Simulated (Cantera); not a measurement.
**Si + N2O + H2 (thermal oxidation and active oxidation of silicon)**

Feed: 1 mol Si, a varied amount of N2O, 430 mol H2, at 10.0 mbar.

These are equilibrium values from Cantera (NASA tables, ideal gas, pure condensed phases), not measurements of a reactor. Candidate condensed phases: H2O, Si, SiO2, Si2N2O, Si3N4; 35 gas species. Mutual solubility and eutectic melting of coexisting phases are not modelled. The tables hold silica as quartz up to 1696 K and as liquid above; real silica turns to tridymite and cristobalite and melts near 1996 K. Rates play no part.

Map the stable condensed phases over T = 1423, 1523, 1623, 1723, 1823, 1923, 2023, 2123, 2223 K and n(N2O) in mol = 0.055, 0.17, 0.28, 0.39, 0.5, 0.61, 0.72, 0.83, 0.94, 1, 1.2.


```
T in K \ n(N2O) in mol
         0.055  0.17  0.28  0.39   0.5  0.61  0.72  0.83  0.94     1   1.2
   2223      A     A     A     A     A     A     A     A     A     A     A
   2123      A     A     A     A     A     A     A     A     A     A     A
   2023      A     A     A     A     A     A     A     A     A     A     A
   1923      B     A     A     A     A     A     A     A     A     A     A
   1823      B     B     B     B     B     B     B     A     A     A     A
   1723      B     B     B     B     B     B     B     B     B     A     A
   1623      B     B     B     B     B     B     B     B     B     A     A
   1523      B     B     B     B     C     C     C     D     D     A     E
   1423      C     C     C     C     C     D     D     F     F     F     F
```
A: gas only; B: Si; C: Si + Si2N2O; D: Si2N2O; E: SiO2; F: SiO2 + Si2N2O.
